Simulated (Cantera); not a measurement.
Standard-state values (1 bar) from the NASA 1993 polynomials, evaluated with Cantera. Values are per mole of reaction as written; species without (g) are pure solids or liquids, kept so even where they would boil at 1 bar. NbO: taken at fixed stoichiometry.

5 NbO2(g) + NH3(g) = NO2(g) + 5 NbO + 3 OH(g)

```json
[
 {"T (K)": "875", "ΔH° (kJ)": "___", "ΔS° (J/K)": "___", "ΔG° (kJ)": "___", "log10 K": "___"},
 {"T (K)": "925", "ΔH° (kJ)": "-858.0", "ΔS° (J/K)": "-458.2", "ΔG° (kJ)": "-434.2", "log10 K": "24.52"},
 {"T (K)": "975", "ΔH° (kJ)": "-854.7", "ΔS° (J/K)": "-454.7", "ΔG° (kJ)": "-411.4", "log10 K": "22.04"},
 {"T (K)": "1025", "ΔH° (kJ)": "___", "ΔS° (J/K)": "___", "ΔG° (kJ)": "___", "log10 K": "___"},
 {"T (K)": "1075", "ΔH° (kJ)": "___", "ΔS° (J/K)": "___", "ΔG° (kJ)": "___", "log10 K": "___"},
 {"T (K)": "1125", "ΔH° (kJ)": "-844.3", "ΔS° (J/K)": "-444.8", "ΔG° (kJ)": "-343.9", "log10 K": "15.97"}
]
```

Complete the blanks.


- 875, ΔH° (kJ): -861.3
- 875, ΔS° (J/K): -461.8
- 875, ΔG° (kJ): -457.2
- 875, log10 K: 27.29
- 1025, ΔH° (kJ): -851.3
- 1025, ΔS° (J/K): -451.3
- 1025, ΔG° (kJ): -388.7
- 1025, log10 K: 19.81
- 1075, ΔH° (kJ): -847.8
- 1075, ΔS° (J/K): -448.0
- 1075, ΔG° (kJ): -366.2
- 1075, log10 K: 17.80
